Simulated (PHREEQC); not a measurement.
Predominance of Cu at 25 °C: total Cu 0.0001 mol/kgw, in an inert sodium salt; pH is set by adding NaOH or an inert acid, and the ionic strength runs from 0.010 to 0.15 mol/kgw over the map. No CO2 enters from the air. The second axis is pe, inside the stability field of water, with full redox equilibrium. The run lets Tenorite, CuMetal, Cuprite precipitate or redissolve, and no other solid.  Each point names the form that holds most of the Cu.

Computed with PHREEQC (ion-association model, wateq4f.dat).

**Question.** At pe = -4, how does the predominant form change with pH (grid from 5 to 13, step 1)?

**Answer.** CuMetal (solid) at pH 5 to 11; Cuprite (solid) at pH 12 to 13.

**Question.** At pe = -2, how does the predominant form change with pH (grid from 3 to 13, step 1)?

**Answer.** CuMetal (solid) at pH 3 to 9; Cuprite (solid) at pH 10 to 13.

Phases and species missing from the database can't appear, and slow reactions may keep a real system off this map.
